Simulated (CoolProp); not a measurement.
A single-stage vapour-compression cycle with the fluid: evaporating at 202.15 K (dew point), condensing at 260.15 K (bubble point), superheat 5 K, subcooling 2 K, compressor efficiency 0.8, no pressure losses. The same conditions are run with several fluids, on thermodynamics alone (safety and materials aside).

The numbers come from the reference Helmholtz-energy equation of state of each fluid (ethane: Bücker 2006; R1234yf: Lemmon 2022; CH3F (R41): Lemmon 2006; hydrogen sulfide: Lemmon 2006; CHF3 (R23): Penoncello 2003) in CoolProp.

| fluid | cooling COP | pressure ratio | discharge temperature (K) | refrigerating effect (kJ/kg) | volumetric capacity (kJ/m³) |
|---|---|---|---|---|---|
| ethane | 2.03 | 7.19 | 317.5 | 317 | 1400 |
| R1234yf | 2.19 | 19.1 | 290.8 | 138 | 95.9 |
| CH3F (R41) | 2.05 | 9.43 | 373.3 | 360 | 1120 |
| hydrogen sulfide | 2.11 | 12.1 | 422.4 | 451 | 516 |
| CHF3 (R23) | 1.99 | 9.38 | 332.8 | 157 | 1240 |
